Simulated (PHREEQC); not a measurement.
Part of a PHREEQC output (ion-association model, phreeqc.dat) (species under 1e-09 mol/kgw left out):

```
Initial solution 1.

-----------------------------Solution composition------------------------------

	Elements           Molality       Moles

	Cl                2.600e-04   2.600e-04
	F                 9.300e-05   9.300e-05
	Fe(2)             1.500e-02   1.500e-02
	Na                9.300e-05   9.300e-05
	S(6)              1.500e-02   1.500e-02
	Zn                1.300e-04   1.300e-04

----------------------------Description of solution----------------------------

                                       pH  =   6.054      Charge balance
                                       pe  =   4.000
    Specific Conductance (µS/cm,  20°C)  = 1978
                        Density (g/cm³)  =   1.00047
                               Volume (L)  =   1.00183
                        Activity of water  =   1.000
                 Ionic strength (mol/kgw)  =   4.270e-02
                       Mass of water (kg)  =   1.000e+00
                 Total alkalinity (eq/kg)  =   3.145e-18
                       Temperature (°C)  =  20.00
                  Electrical balance (eq)  =  -1.015e-15
 Percent error, 100*(Cat-|An|)/(Cat+|An|)  =  -0.00
                               Iterations  =   5
                                  Total H  = 1.110124e+02
                                  Total O  = 5.556622e+01

----------------------------Distribution of species----------------------------

                                               Log       Log       Log    mole V
   Species          Molality    Activity  Molality  Activity     Gamma  cm³/mol

   H+              1.025e-06   8.828e-07    -5.989    -6.054    -0.065      0.00
   OH-             9.415e-09   7.751e-09    -8.026    -8.111    -0.084     -4.13
   H2O             5.551e+01   9.996e-01     1.744    -0.000     0.000     18.05
Cl            2.600e-04
   Cl-             2.581e-04   2.131e-04    -3.588    -3.671    -0.083     18.06
   FeCl+           1.891e-06   1.573e-06    -5.723    -5.803    -0.080     (0)
   ZnCl+           2.180e-08   1.804e-08    -7.661    -7.744    -0.082    -19.21
F             9.300e-05
   F-              8.820e-05   7.261e-05    -4.055    -4.139    -0.084     -1.23
   FeF+            4.668e-06   3.881e-06    -5.331    -5.411    -0.080     (0)
   HF              8.707e-08   8.793e-08    -7.060    -7.056     0.004     12.26
   ZnF+            4.554e-08   3.787e-08    -7.342    -7.422    -0.080     (0)
   NaF             3.135e-09   3.165e-09    -8.504    -8.500     0.004      7.06
Fe(2)         1.500e-02
   Fe+2            1.060e-02   5.346e-03    -1.975    -2.272    -0.297    -22.02
   FeSO4           4.392e-03   4.436e-03    -2.357    -2.353     0.004     24.60
   FeF+            4.668e-06   3.881e-06    -5.331    -5.411    -0.080     (0)
   FeCl+           1.891e-06   1.573e-06    -5.723    -5.803    -0.080     (0)
   FeOH+           1.567e-06   1.309e-06    -5.805    -5.883    -0.078     (0)
   FeHSO4+         3.053e-08   2.539e-08    -7.515    -7.595    -0.080     (0)
Na            9.300e-05
   Na+             9.075e-05   7.577e-05    -4.042    -4.121    -0.078     -1.51
   NaSO4-          2.246e-06   1.883e-06    -5.649    -5.725    -0.077     15.39
   NaF             3.135e-09   3.165e-09    -8.504    -8.500     0.004      7.06
S(6)          1.500e-02
   SO4-2           1.055e-02   5.121e-03    -1.977    -2.291    -0.314     14.43
   FeSO4           4.392e-03   4.436e-03    -2.357    -2.353     0.004     24.60
   ZnSO4           4.499e-05   4.543e-05    -4.347    -4.343     0.004     22.58
   Zn(SO4)2-2      4.114e-06   1.967e-06    -5.386    -5.706    -0.321    -16.67
   NaSO4-          2.246e-06   1.883e-06    -5.649    -5.725    -0.077     15.39
   HSO4-           4.750e-07   3.950e-07    -6.323    -6.403    -0.080     40.06
   FeHSO4+         3.053e-08   2.539e-08    -7.515    -7.595    -0.080     (0)
Zn            1.300e-04
   Zn+2            8.079e-05   3.936e-05    -4.093    -4.405    -0.312    -24.56
   ZnSO4           4.499e-05   4.543e-05    -4.347    -4.343     0.004     22.58
   Zn(SO4)2-2      4.114e-06   1.967e-06    -5.386    -5.706    -0.321    -16.67
   ZnF+            4.554e-08   3.787e-08    -7.342    -7.422    -0.080     (0)
   ZnOH+           3.996e-08   3.323e-08    -7.398    -7.479    -0.080     (0)
   ZnCl+           2.180e-08   1.804e-08    -7.661    -7.744    -0.082    -19.21

------------------------------Saturation indices-------------------------------

  Phase               SI** log IAP   log K(293 K,   1 atm)

  H2(g)           -20.15    -23.24   -3.09  H2
  H2O(g)           -1.63     -0.00    1.63  H2O
  Halite           -9.36     -7.79    1.57  NaCl
  Melanterite      -2.29     -4.56   -2.27  FeSO4:7H2O
  O2(g)           -44.69    -47.55   -2.85  O2
  Zn(OH)2(e)       -3.80      7.70   11.50  Zn(OH)2

**For a gas, SI = log10(fugacity). Fugacity = pressure * phi / 1 atm.
  For ideal gases, phi = 1.
```

Task: What share of the Zn does its main species hold, and what mean charge does dissolved Zn carry?

Result: Zn+2 holds 62 % of the Zn; over all its species the charge per Zn is 1.18.

This is a speciation only: nothing precipitates in the calculation. Fluoro complexes past AlF4- and FeF3 are missing from the database. Rows of some solids may be left out of the saturation table. The pe isn't typed and stays at its default of 4, so the indices of metals, sulfur and redox gases mean little.
